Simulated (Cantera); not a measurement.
Cantera with NASA thermochemical tables; ideal gases at 1 bar, condensed phases pure. Values are per mole of reaction as written; species without (g) are pure solids or liquids, kept so even where they would boil at 1 bar. NbO: taken at fixed stoichiometry.

Q: Between 1925 and 2925 K, where is each reaction favourable under standard conditions?
- NO2(g) + 3 H(g) + 2 NbO ⇌ 2 NbO2(g) + NH3(g)

A: 
- NO2(g) + 3 H(g) + 2 NbO ⇌ 2 NbO2(g) + NH3(g): ΔG° is -308 kJ at 1925 K and -203 kJ at 2925 K; it stays negative (K > 1). ΔH° is -606 kJ and ΔS° -138 J/K at 2925 K.
